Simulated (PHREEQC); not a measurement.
Predominance of As at 25 °C: total As 2e-05 mol/kgw, in an inert sodium salt; pH is set by adding NaOH or an inert acid, and the ionic strength runs from 0.010 to 0.15 mol/kgw over the map. No CO2 enters from the air. The second axis is pe, inside the stability field of water, with full redox equilibrium. Only these solids could form: Arsenolite, As_native.  Each point names the form that holds most of the As.

All values are PHREEQC results (ion-association model, wateq4f.dat), not measurements.

Task: Which form predominates at each of these points? (1) pH 1, pe 14 (Eh 0.83 V); (2) pH 10, pe 8 (Eh 0.47 V); (3) pH 1, pe 12.5 (Eh 0.74 V); (4) pH 13, pe 2 (Eh 0.12 V); (5) pH 1, pe 6.5 (Eh 0.38 V).

Result: (1) H3AsO4 (aq); (2) HAsO4-2; (3) H3AsO4 (aq); (4) AsO4-3; (5) H3AsO3 (aq).

Phases and species missing from the database can't appear, and slow reactions may keep a real system off this map.
